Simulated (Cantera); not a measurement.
## Silicon oxide and oxynitride deposition: SiF4 + H2O + N2

Charge: 1 mol SiF4, a varied amount of H2O, 11 mol N2, at 0.000140 bar.

Equilibrium computed with Cantera from the NASA thermochemical tables; the gas is ideal and each condensed phase is pure. Candidate condensed phases: H2O, Si, SiO2, Si2N2O, Si3N4; 58 gas species. The tables' values for SiF2, SiF3 are old estimates. The tables hold silica as quartz up to 1696 K and as liquid above; real silica turns to tridymite and cristobalite and melts near 1996 K. The numbers say what is thermodynamically allowed, not how fast it happens.

### Question
Map the stable condensed phases over T = 1400, 1425, 1450, 1475, 1500, 1525, 1550, 1575, 1600, 1625, 1650 °C and n(H2O) in mol = 0.25, 0.45, 0.65, 0.85, 1, 1.2, 1.4, 1.6, 1.8, 2, 2.2, 2.4, 2.6.

### Answer
```
T in °C \ n(H2O) in mol
         0.25 0.45 0.65 0.85    1  1.2  1.4  1.6  1.8    2  2.2  2.4  2.6
   1650     A    A    B    B    B    B    B    B    B    B    B    B    B
   1625     A    B    B    B    B    B    B    B    B    B    B    B    B
   1600     B    B    B    B    B    B    B    B    B    B    B    B    B
   1575     B    B    B    B    B    B    B    B    B    B    B    B    B
   1550     B    B    B    B    B    B    B    B    B    B    B    B    B
   1525     B    B    B    B    B    B    B    B    B    B    B    B    B
   1500     B    B    B    B    B    B    B    B    B    B    B    B    B
   1475     B    B    B    B    B    B    B    B    B    B    B    B    B
   1450     B    B    B    B    B    B    B    B    B    B    B    B    B
   1425     B    B    B    B    B    B    B    B    B    B    B    B    B
   1400     B    B    B    B    B    B    B    B    B    B    B    B    B
```
A: gas only; B: SiO2.
